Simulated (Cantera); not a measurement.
Feed: 1 mol TEOS, 0.31 mol H₂O, 1.3 mol H₂.

Cantera equilibrium calculation (NASA polynomials, part measured and part estimated; ideal gas, pure solids and liquids). Candidate condensed phases: C, C₆H₆, C₇H₈, C₈H₁₈, H₂O, Si, SiC, SiO₂; 123 gas species. The feed counts by its element totals alone. Mutual solubility and eutectic melting of coexisting phases are not modelled. The tables hold silica as quartz up to 1696 K and as liquid above; real silica turns to tridymite and cristobalite and melts near 1996 K. Gases not in the tables: Si(OH)₄. The numbers say what is thermodynamically allowed, not how fast it happens.

Stable condensed phases, one row left out:

```
T in K \ P in Pa
              5     17     59    210    710   2400   8400  29000 100000
   2100       A      A      B      B      B      B      B      B      B
   2000       A      B      B      B      B      B      B      B      B
   1900       B      B      B      B      B      B      B      B      B
   1800       B      B      B      B      B      B      B      B      B
   1700       B      B      B      B      B      B      B      B      B
   1600       B      B      B      B      B      B      B      B      C
   1400       B      B      B      B      B      D      C      C      C
   1300       B      B      B      D      C      C      C      C      C
   1200       B      B      C      C      C      C      C      C      C
   1100       C      C      C      C      C      C      C      C      C
   1000       C      C      C      C      C      C      C      C      C
    900       C      C      C      C      C      C      C      C      C
```

A: C; B: C + SiC; C: C + SiO₂; D: C + SiC + SiO₂.

Task: Give the row for 1500 K.

Result: 5: C + SiC; 17: C + SiC; 59: C + SiC; 210: C + SiC; 710: C + SiC; 2400: C + SiC; 8400: C + SiC + SiO₂; 29000: C + SiO₂; 100000: C + SiO₂.
